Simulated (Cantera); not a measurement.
Equilibrium for roasting and sulfation: FeS₂ + O₂ + H₂O + SO₃

Input: 1 mol FeS₂, 0.69 mol O₂, 0.43 mol H₂O, a varied amount of SO₃, held at 0.0230 bar.

Equilibrium computed with Cantera from the NASA thermochemical tables; the gas is ideal and each condensed phase is pure. Candidate condensed phases: Fe, FeO, Fe(OH)₂, Fe(OH)₃, FeS, FeSO₄, FeS₂, Fe₂O₃, Fe₂(SO₄)₃, Fe₃O₄, H₂O, H₂SO₄, S; 22 gas species. Metal and sulfide melt together well below either melting point, which pure phases cannot show. Mutual solubility and eutectic melting of coexisting phases are not modelled. The tables' stoichiometric FeO is somewhat more stable than real wüstite, so its field is too wide. FeO, FeS: taken at fixed stoichiometry. Equilibrium is a limit: real reactors are often held back by kinetics, nucleation or transport.

### Question
Map the stable condensed phases over T = 427, 527, 627, 727, 827, 927, 1027, 1127, 1227, 1327, 1427, 1527 °C and n(SO₃) in mol = 0.52, 0.93, 1.3, 1.8, 2.2, 2.6, 3, 3.4, 3.8, 4.2.

### Answer
```
T in °C \ n(SO₃) in mol
         0.52 0.93  1.3  1.8  2.2  2.6    3  3.4  3.8  4.2
   1527     A    A    A    A    A    A    A    A    B    C
   1427     A    A    A    A    A    A    A    A    B    C
   1327     D    A    A    A    A    A    A    A    B    C
   1227     D    A    A    A    A    A    A    A    B    C
   1127     D    D    A    A    A    A    A    A    C    E
   1027     D    D    D    A    B    C    C    C    C    F
    927     G    G    G    G    G    C    C    C    C    F
    827     G    G    G    G    G    C    C    C    C    F
    727     G    G    G    G    G    G    C    C    C    F
    627     G    G    G    G    G    G    G    C    C    F
    527     H    H    H    H    H    H    H    H    C    F
    427     H    H    H    H    H    H    H    H    H    I
```
A: FeO; B: FeO + Fe₃O₄; C: Fe₃O₄; D: FeO + FeS; E: Fe₂O₃ + Fe₃O₄; F: Fe₂O₃; G: FeS + Fe₃O₄; H: FeS₂ + Fe₃O₄; I: FeSO₄ + Fe₂O₃.
